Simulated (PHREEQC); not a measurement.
Dissolve 0.0073 mol/kgw NaHSO4, 8.9e-05 mol/kgw K2HPO4 and 0.00091 mol/kgw KCl at 25 °C. Closed to the air; pH follows from the charge balance.

Computed with PHREEQC (ion-association model, phreeqc.dat).

Each row changes one thing in this solution. No solid was allowed to form.

```json
[
 {"case": "as made", "pH": "2.31", "ionic strength (mol/kgw)": "0.0191", "SO4-2 (mol/kgw)": "0.00543", "HSO4- (mol/kgw)": "0.00173", "NaSO4- (mol/kgw)": "0.000115", "H2PO4- (mol/kgw)": "5.48e-5", "SI of Halite (NaCl)": "-6.87", "SI of Sylvite (KCl)": "-7.03"},
 {"case": "temperature from 25 to 80 °C", "pH": "2.47", "ionic strength (mol/kgw)": "0.0158", "SO4-2 (mol/kgw)": "0.00378", "HSO4- (mol/kgw)": "0.00338", "NaSO4- (mol/kgw)": "0.000106", "H2PO4- (mol/kgw)": "___", "SI of Halite (NaCl)": "-6.91", "SI of Sylvite (KCl)": "-7.28"},
 {"case": "KCl replaced by (CH3)4NCl at the same molality", "pH": "2.31", "ionic strength (mol/kgw)": "0.0192", "SO4-2 (mol/kgw)": "0.00545", "HSO4- (mol/kgw)": "0.00173", "NaSO4- (mol/kgw)": "0.000115", "H2PO4- (mol/kgw)": "5.48e-5", "SI of Halite (NaCl)": "-6.87", "SI of Sylvite (KCl)": "-7.82"},
 {"case": "0.0048 mol/kgw NaCl added", "pH": "2.31", "ionic strength (mol/kgw)": "0.0239", "SO4-2 (mol/kgw)": "0.00543", "HSO4- (mol/kgw)": "___", "NaSO4- (mol/kgw)": "0.000181", "H2PO4- (mol/kgw)": "5.50e-5", "SI of Halite (NaCl)": "-5.87", "SI of Sylvite (KCl)": "-6.25"},
 {"case": "K2HPO4 from 8.9e-05 to 0.00089 mol/kgw", "pH": "2.39", "ionic strength (mol/kgw)": "0.0200", "SO4-2 (mol/kgw)": "0.00562", "HSO4- (mol/kgw)": "0.00150", "NaSO4- (mol/kgw)": "0.000117", "H2PO4- (mol/kgw)": "0.000583", "SI of Halite (NaCl)": "-6.88", "SI of Sylvite (KCl)": "-6.64"},
 {"case": "NaHSO4 from 0.0073 to 0.0146 mol/kgw", "pH": "2.07", "ionic strength (mol/kgw)": "0.0345", "SO4-2 (mol/kgw)": "0.00949", "HSO4- (mol/kgw)": "___", "NaSO4- (mol/kgw)": "___", "H2PO4- (mol/kgw)": "4.34e-5", "SI of Halite (NaCl)": "-6.61", "SI of Sylvite (KCl)": "___"},
 {"case": "KCl from 0.00091 to 0.000819 mol/kgw", "pH": "2.31", "ionic strength (mol/kgw)": "0.0190", "SO4-2 (mol/kgw)": "0.00543", "HSO4- (mol/kgw)": "0.00173", "NaSO4- (mol/kgw)": "0.000115", "H2PO4- (mol/kgw)": "5.48e-5", "SI of Halite (NaCl)": "-6.92", "SI of Sylvite (KCl)": "-7.12"}
]
```

**Question.** Fill in the missing entries.

**Answer.** 
- temperature from 25 to 80 °C, H2PO4- (mol/kgw): 5.08e-5
- 0.0048 mol/kgw NaCl added, HSO4- (mol/kgw): 0.00167
- NaHSO4 from 0.0073 to 0.0146 mol/kgw, HSO4- (mol/kgw): 0.00473
- NaHSO4 from 0.0073 to 0.0146 mol/kgw, NaSO4- (mol/kgw): 0.000345
- NaHSO4 from 0.0073 to 0.0146 mol/kgw, SI of Sylvite (KCl): -7.07

Complexes and solids missing from the database can't appear. (CH3)4N+ isn't in the database: it is added as a free cation with an ion size of 4 Å. Away from 25 °C the constants follow the database's enthalpies or fits; those with neither stay at their 25 °C values.
